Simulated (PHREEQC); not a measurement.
Predominance of Mn at 25 °C: total Mn 0.002 mol/kgw, in an inert sodium salt; pH is set by adding NaOH or an inert acid, and the ionic strength runs from 0.11 to 0.25 mol/kgw over the map. No CO2 enters from the air. The second axis is pe, inside the stability field of water, with full redox equilibrium. The run lets Pyrochroite, Pyrolusite, Manganite, Hausmannite, Bixbyite precipitate or redissolve, and no other solid.  Each point names the form that holds most of the Mn.

Model: ion-association model, wateq4f.dat, run in PHREEQC.

Question: Which form predominates at each of these points? (1) pH 11, pe 0.5 (Eh 0.03 V); (2) pH 3, pe 2 (Eh 0.12 V); (3) pH 8, pe 11 (Eh 0.65 V); (4) pH 10, pe 8 (Eh 0.47 V); (5) pH 13, pe -7 (Eh -0.41 V); (6) pH 5, pe 3.5 (Eh 0.21 V); (7) pH 12, pe -1 (Eh -0.06 V).

Answer: (1) Hausmannite (solid); (2) Mn+2; (3) Pyrolusite (solid); (4) Pyrolusite (solid); (5) Pyrochroite (solid); (6) Mn+2; (7) Hausmannite (solid).

Phases and species missing from the database can't appear, and slow reactions may keep a real system off this map.
